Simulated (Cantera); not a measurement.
A closed system holds: 1 mol CCl4, 0.083 mol H2, equilibrated at 2575 °C and 0.000180 bar.

Equilibrium computed with Cantera from the NASA thermochemical tables; the gas is ideal and each condensed phase is pure. Candidate condensed phases: C, C6H6, C7H8, C8H18; 91 gas species. The tables' values for CCl are old estimates; treat these amounts as uncertain. The numbers say what is thermodynamically allowed, not how fast it happens.

Base state: Cl 0.866, C3 0.0540, H 0.0350, C 0.0341, C2 0.00957, HCl 0.000850, C5 0.000189, C4 6.44e-5 (mole fractions); condensed: gas only.

Problem. What changes in the equilibrium state with this change: pressure from 0.000180 bar to 0.100 bar?

Solution. 
```csv
species,before,after
Cl,0.866,0.956
HCl,0.000850,0.0386
H,0.0350,0.00259
C3,0.0540,0.000564
C,0.0341,0.000110
C2Cl2,2.23e-8,4.88e-5
Cl2,2.55e-6,0.00173
"C(graphite), mol",0,0.991
```

Problem. What changes in the equilibrium state with this change: H2 from 0.083 to 5.6 mol?

Solution. 
```
species             before    after
----------------  --------  -------
H                   0.0350    0.697
Cl                   0.866    0.253
C                   0.0341   0.0206
C3                  0.0540   0.0119
H2                 2.37e-5  0.00936
C2H2 (acetylene)   2.86e-7  4.13e-5
C5                0.000189  1.52e-5
CH                 1.30e-6  1.56e-5
C4                 6.44e-5  8.57e-6
```
